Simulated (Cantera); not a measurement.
## Ignition delay

Mixture: C2H4 : O2 : N2 = 1 : 1.67 : 6.27 (molar parts), equivalence ratio 1.8, at 5.70 bar, adiabatic and at constant pressure. Ignition delay is the time to a rise of 400 K.

Computed with Cantera and GRI-Mech 3.0 (53 species, 325 reactions). GRI-Mech 3.0 was tuned for natural gas; its chemistry of ethylene as a main component is partial and can be far from experiment.

```json
[
 {"T0 (K)": "1100", "delay (ms)": "12.1"},
 {"T0 (K)": "1150", "delay (ms)": "3.27"},
 {"T0 (K)": "1200", "delay (ms)": "0.839"},
 {"T0 (K)": "1250", "delay (ms)": "0.243"},
 {"T0 (K)": "1300", "delay (ms)": "0.0818"},
 {"T0 (K)": "1350", "delay (ms)": "0.0323"},
 {"T0 (K)": "1400", "delay (ms)": "0.0161"},
 {"T0 (K)": "1450", "delay (ms)": "0.00987"},
 {"T0 (K)": "1500", "delay (ms)": "0.00685"},
 {"T0 (K)": "1550", "delay (ms)": "0.00513"}
]
```

| Quantity | Result |
|---|---|
| apparent activation energy between 1450 and 1550 K | 120 kJ/mol |
